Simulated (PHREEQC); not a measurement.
PHREEQC input (ion-association model, wateq4f.dat):

```
SOLUTION 1
  temp 20
  units mmol/kgw
  pH 7 charge
  S(6) 9.9
  Ag 19.8
  N(5) 9.6062
  K 0.0062
  Cu(2) 4.8
END
```

Output (species under 1e-12 mol/kgw left out):

```
Initial solution 1.

-----------------------------Solution composition------------------------------

	Elements           Molality       Moles

	Ag                1.980e-02   1.980e-02
	Cu(2)             4.800e-03   4.800e-03
	K                 6.200e-06   6.200e-06
	N(5)              9.606e-03   9.606e-03
	S(6)              9.900e-03   9.900e-03

----------------------------Description of solution----------------------------

                                       pH  =   5.140      Charge balance
                                       pe  =   4.000
                        Activity of water  =   0.999
                 Ionic strength (mol/kgw)  =   3.620e-02
                       Mass of water (kg)  =   1.000e+00
                 Total alkalinity (eq/kg)  =   1.970e-17
                       Temperature (°C)  =  20.00
                  Electrical balance (eq)  =   5.204e-17
 Percent error, 100*(Cat-|An|)/(Cat+|An|)  =   0.00
                               Iterations  =  10
                                  Total H  = 1.110125e+02
                                  Total O  = 5.557465e+01

----------------------------Distribution of species----------------------------

                                               Log       Log       Log    mole V
   Species          Molality    Activity  Molality  Activity     Gamma  cm³/mol

   H+              8.343e-06   7.239e-06    -5.079    -5.140    -0.062      0.00
   OH-             1.124e-09   9.372e-10    -8.949    -9.028    -0.079     (0)
   H2O             5.551e+01   9.993e-01     1.744    -0.000     0.000     18.05
Ag            1.980e-02
   Ag+             1.846e-02   1.552e-02    -1.734    -1.809    -0.075     (0)
   AgSO4-          1.277e-03   1.074e-03    -2.894    -2.969    -0.075     (0)
   AgNO3           6.251e-05   6.303e-05    -4.204    -4.200     0.004     (0)
   AgOH            2.125e-09   2.142e-09    -8.673    -8.669     0.004     (0)
Cu(2)         4.800e-03
   Cu+2            3.471e-03   1.821e-03    -2.460    -2.740    -0.280     (0)
   CuSO4           1.318e-03   1.329e-03    -2.880    -2.876     0.004     (0)
   Cu2(OH)2+2      3.342e-06   1.669e-06    -5.476    -5.777    -0.301     (0)
   CuOH+           3.002e-06   2.514e-06    -5.523    -5.600    -0.077     (0)
   Cu(OH)2         7.191e-07   7.251e-07    -6.143    -6.140     0.004     (0)
K             6.200e-06
   K+              6.058e-06   5.057e-06    -5.218    -5.296    -0.078     (0)
   KSO4-           1.421e-07   1.204e-07    -6.847    -6.919    -0.072     (0)
N(5)          9.606e-03
   NO3-            9.544e-03   7.919e-03    -2.020    -2.101    -0.081     (0)
   AgNO3           6.251e-05   6.303e-05    -4.204    -4.200     0.004     (0)
S(6)          9.900e-03
   SO4-2           7.302e-03   3.703e-03    -2.137    -2.431    -0.295     (0)
   CuSO4           1.318e-03   1.329e-03    -2.880    -2.876     0.004     (0)
   AgSO4-          1.277e-03   1.074e-03    -2.894    -2.969    -0.075     (0)
   HSO4-           2.784e-06   2.342e-06    -5.555    -5.630    -0.075     (0)
   KSO4-           1.421e-07   1.204e-07    -6.847    -6.919    -0.072     (0)

------------------------------Saturation indices-------------------------------

  Phase               SI** log IAP   log K(293 K,   1 atm)

  Ag2O             -6.05      6.66   12.71  Ag2O
  AgMetal           8.02     -5.81  -13.83  Ag
  Antlerite         1.62      9.91    8.29  Cu3(OH)4SO4
  Brochantite       2.11     17.45   15.34  Cu4(OH)6SO4
  Chalcanthite     -2.51     -5.17   -2.66  CuSO4:5H2O
  Cu(OH)2          -1.29      7.54    8.83  Cu(OH)2
  Cu2(OH)3NO3      -1.62      7.84    9.46  Cu2(OH)3NO3
  CuOCuSO4         -9.61      2.37   11.97  CuO:CuSO4
  CuSO4            -8.41     -5.17    3.24  CuSO4
  H2(g)           -18.28    -21.41   -3.13  H2
  H2O(g)           -1.64     -0.00    1.64  H2O
  Langite           0.16     17.45   17.29  Cu4(OH)6SO4:H2O
  O2(g)           -48.35    -51.20   -2.85  O2
  Tenorite         -0.27      7.54    7.81  CuO

**For a gas, SI = log10(fugacity). Fugacity = pressure * phi / 1 atm.
  For ideal gases, phi = 1.
```

Precipitation was switched off in this run. Saturation is exceeded, for instance for Antlerite, Brochantite; the values hold only as long as no solid forms. Rows of some solids may be left out of the saturation table. The pe isn't typed and stays at its default of 4, so the indices of metals, sulfur and redox gases mean little.
